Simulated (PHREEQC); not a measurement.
CaCl2 is added in steps, without added water, to 1 kg of water holding 0.0072 mol/kgw CdSO4, 0.0041 mol/kgw NaOH and 0.007 mol/kgw H2SO4, at 45 °C. Oxygen alone is held at its pressure in air (log pO2 = -0.68). The system is closed to CO2. Solids allowed: Gypsum, Portlandite, Cd(OH)2, CdOHCl, Halite, Mirabilite. Others were left out.

Base run: PHREEQC, ion-association model, wateq4f.dat. Each further column changes one thing. The table gives pH.

| CaCl2 added (mol) | base | H2SO4 from 0.007 to 0.0035 mol/kgw | CdSO4 from 0.0072 to 0.00144 mol/kgw | NaOH replaced by NaBr at the same molality | no solid may form |
|---|---|---|---|---|---|
| 0 | 2.27 | 2.79 | 2.21 | 2.10 | 2.27 |
| 0.003583 | 2.26 | 2.78 | 2.20 | 2.10 | 2.26 |
| 0.007167 | 2.26 | 2.78 | 2.20 | 2.10 | 2.26 |
| 0.01075 | 2.25 | 2.77 | 2.19 | 2.09 | 2.25 |
| 0.01254 | 2.25 | 2.77 | 2.19 | 2.09 | 2.25 |
| 0.01613 | 2.25 | 2.76 | 2.19 | 2.09 | 2.25 |
| 0.01971 | 2.24 | 2.76 | 2.19 | 2.08 | 2.24 |
| 0.02329 | 2.24 | 2.76 | 2.18 | 2.08 | 2.24 |
| 0.02687 | 2.24 | 2.75 | 2.18 | 2.08 | 2.24 |
| 0.03046 | 2.24 | 2.75 | 2.18 | 2.08 | 2.24 |
| 0.03225 | 2.24 | 2.75 | 2.18 | 2.08 | 2.24 |
| 0.03583 | 2.23 | 2.75 | 2.18 | 2.07 | 2.23 |
| 0.03942 | 2.23 | 2.75 | 2.18 | 2.07 | 2.23 |
| 0.043 | 2.23 | 2.75 | 2.18 | 2.07 | 2.23 |

At this temperature some constants are extrapolated from 25 °C, and those without enthalpy data are left unchanged.
